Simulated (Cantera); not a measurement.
# Transport properties of process gases

Gas mixture: 82.3 % CH3OH, 17.7 % NH3, at 0.132 atm, frozen composition.

Cantera's kinetic-theory transport with the Lennard-Jones parameters of GRI-Mech 3.0, ideal gas; thermal conductivity in the multicomponent form. Polar gases are described roughly by these parameters. The composition is frozen, though it would react at the higher temperatures.

```
T (K)  ρ (kg/m³)  cp (J/kg/K)  μ (µPa s)  λ (mW/m/K)     Pr  D (cm²/s) NH3  D (cm²/s) O  D (cm²/s) CO2
-----  ---------  -----------  ---------  ----------  -----  -------------  -----------  -------------
400        0.118         1672       13.3        30.5  0.727           2.00         3.37           1.53
550       0.0857         2042       18.3        51.0  0.732           3.78         5.99           2.82
700       0.0673         2369       23.1        74.2  0.737           6.03         9.16           4.43
850       0.0554         2622       27.5        97.7  0.739           8.71         12.8           6.30
1000      0.0471         2852       31.7         122  0.741           11.8         16.9           8.43
1150      0.0410         3034       35.6         146  0.742           15.2         21.5           10.8
```
D: mixture-averaged diffusion coefficient of that species in the mixture.
